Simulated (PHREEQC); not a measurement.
**Brackish or sea water: an equilibrium model**

A made-up water analysis in mg/L, 17 °C, pH 6.67, pe 1.2:

| constituent | mg/L |
|---|---|
| Na | 5050 |
| K | 357 |
| Ca | 451 |
| Mg | 537 |
| Cl | 9180 |
| S(6) as SO4 | 1370 |
| Alkalinity as HCO3 | 0.523 |
| Sr | 430 |
| Zn | 60.4 |

Valence states are taken as typed.

Computed with PHREEQC (ion-association model, phreeqc.dat).

No solid was allowed to form.

Q: Estimate the activity of water, density, specific conductance.

A: activity of water 0.991; density 1.012 g/cm³; specific conductance 22200 µS/cm.

Q: In which forms is Sr present?

A: Sr+2 91 %, SrSO4 8.8 % of the Sr.

Saturation is exceeded, for instance for Celestite; the values hold only as long as no solid forms.
